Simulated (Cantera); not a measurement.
Standard-state values (1 bar) from the NASA 1993 polynomials, evaluated with Cantera. Values are per mole of reaction as written; species without (g) are pure solids or liquids, kept so even where they would boil at 1 bar.

B + NF₃(g) ⇌ BN + 3 F(g), with ΔH° = 119.0 kJ and ΔS° = 224.6 J/K at 300 K.

Problem. How far is the shortcut ΔG° ≈ ΔH°(300 K) − T·ΔS°(300 K) from the full temperature-dependent value at 848, 873, 898, 923, 948, 973, 998, 1023, 1048 K?

Solution. 
```tsv
T (K)	shortcut (kJ)	full (kJ)	difference (kJ)	difference in log10 K
848	-71.4	-76.2	4.8	-0.29
873	-77.0	-82.1	5.1	-0.30
898	-82.6	-88.0	5.4	-0.31
923	-88.3	-93.9	5.7	-0.32
948	-93.9	-99.9	6.0	-0.33
973	-99.5	-105.8	6.3	-0.34
998	-105.1	-111.7	6.6	-0.35
1023	-110.7	-117.7	6.9	-0.35
1048	-116.3	-123.6	7.3	-0.36
```
The shortcut ignores the heat-capacity change of the reaction.
